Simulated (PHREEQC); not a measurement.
PHREEQC input (ion-association model, phreeqc.dat):

```
SOLUTION 1
  temp 20
  units mol/kgw
  pH 7 charge
  F 0.06622
  N(-3) 0.00061
END
```

Output:

```
Initial solution 1.

-----------------------------Solution composition------------------------------

	Elements           Molality       Moles

	F                 6.622e-02   6.622e-02
	N(-3)             6.100e-04   6.100e-04

----------------------------Description of solution----------------------------

                                       pH  =   2.164      Charge balance
                                       pe  =   4.000
    Specific Conductance (µS/cm,  20°C)  = 2510
                        Density (g/cm³)  =   0.99881
                               Volume (L)  =   1.00253
                        Activity of water  =   0.999
                 Ionic strength (mol/kgw)  =   8.048e-03
                       Mass of water (kg)  =   1.000e+00
                 Total alkalinity (eq/kg)  =  -6.561e-02
                       Temperature (°C)  =  20.00
                  Electrical balance (eq)  =  -1.475e-12
 Percent error, 100*(Cat-|An|)/(Cat+|An|)  =  -0.00
                               Iterations  =   8
                                  Total H  = 1.110805e+02
                                  Total O  = 5.550622e+01

----------------------------Distribution of species----------------------------

                                               Log       Log       Log    mole V
   Species          Molality    Activity  Molality  Activity     Gamma  cm³/mol

   H+              7.438e-03   6.848e-03    -2.129    -2.164    -0.036      0.00
   OH-             1.098e-12   9.984e-13   -11.960   -12.001    -0.041     -4.27
   H2O             5.551e+01   9.988e-01     1.744    -0.001     0.000     18.05
F             6.622e-02
   HF              5.678e-02   5.689e-02    -1.246    -1.245     0.001     12.26
   F-              6.657e-03   6.055e-03    -2.177    -2.218    -0.041     -1.33
   HF2-            1.391e-03   1.267e-03    -2.857    -2.897    -0.040     21.86
H(0)          6.972e-16
   H2              3.486e-16   3.492e-16   -15.458   -15.457     0.001     28.61
N(-3)         6.100e-04
   NH4+            6.100e-04   5.534e-04    -3.215    -3.257    -0.042     17.84
   NH3             3.209e-11   3.215e-11   -10.494   -10.493     0.001     24.19
O(0)          0.000e+00
   O2              0.000e+00   0.000e+00   -63.109   -63.108     0.001     29.98

------------------------------Saturation indices-------------------------------

  Phase               SI** log IAP   log K(293 K,   1 atm)

  H2(g)           -12.37    -15.46   -3.09  H2
  H2O(g)           -1.63     -0.00    1.63  H2O
  NH3(g)          -12.40    -10.49    1.90  NH3
  O2(g)           -60.25    -63.11   -2.85  O2

**For a gas, SI = log10(fugacity). Fugacity = pressure * phi / 1 atm.
  For ideal gases, phi = 1.
```

This is a speciation only: nothing precipitates in the calculation. Complexes and solids missing from the database can't appear. Rows of some solids may be left out of the saturation table. The pe isn't typed and stays at its default of 4, so the indices of metals, sulfur and redox gases mean little. The printed conductance leaves out ions that have no diffusion coefficient in the database.
